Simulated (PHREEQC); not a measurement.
Make-up at 25 °C: 2.05 mol MgCl2, 0.0037 mol Na2B4O7 and 0.35 mol KBr per kg of water. Closed to the air; pH follows from the charge balance.

The numbers come from PHREEQC with the Pitzer model, pitzer.dat.

Question: Give the saturation index SI = log(IAP/K) of Carnallite (KMgCl3:6H2O), Boric_acid,s (B(OH)3), MgCl2_4H2O (MgCl2:4H2O), before anything precipitates. Which could form?

Answer: Carnallite -3.22; Boric_acid,s -1.81; MgCl2_4H2O -5.57. All of them are undersaturated. (pH 7.03.)

In brines, pH and single-ion activities rest on the MacInnes convention.

A positive SI says that a solid can form, not how fast.
